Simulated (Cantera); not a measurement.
Charge: 1 mol CCl₄, at 0.180 bar.

Equilibrium computed with Cantera from the NASA thermochemical tables; the gas is ideal and each condensed phase is pure. Candidate condensed phases: C; 14 gas species. The tables' values for CCl are old estimates; treat these amounts as uncertain. The numbers say what is thermodynamically allowed, not how fast it happens.

x: gas mole fraction; n: condensed amount in mol.

```
T (K)   x Cl    x Cl₂    x C₃       x C      x C₂   x C₂Cl₂  n C(graphite)
-----  -----  -------  ------  --------  --------  --------  -------------
1650   0.291    0.709  <1e-12    <1e-12    <1e-12   3.09e-5          1.000
1850   0.595    0.404       ?  5.13e-12    <1e-12   9.42e-5          0.999
2050   0.839    0.160       ?  4.84e-10  4.36e-11  0.000143          0.999
2250   0.946   0.0539       ?   2.02e-8   3.18e-9  0.000145          0.999
2450   0.981   0.0190       ?   4.58e-7   1.14e-7  0.000128          0.999
2650   0.992  0.00753       ?   6.46e-6   2.36e-6  0.000110          0.999
2850   0.996  0.00335       ?   6.26e-5   3.16e-5   9.53e-5          0.995
3050   0.994  0.00164       ?  0.000450  0.000300   8.26e-5          0.958
```

Task: Some entries are withheld; supply them.

Result: 
- 1850, x C₃: 2.81e-12
- 2050, x C₃: 5.12e-10
- 2250, x C₃: 3.61e-8
- 2450, x C₃: 1.25e-6
- 2650, x C₃: 2.49e-5
- 2850, x C₃: 0.000321
- 3050, x C₃: 0.00293
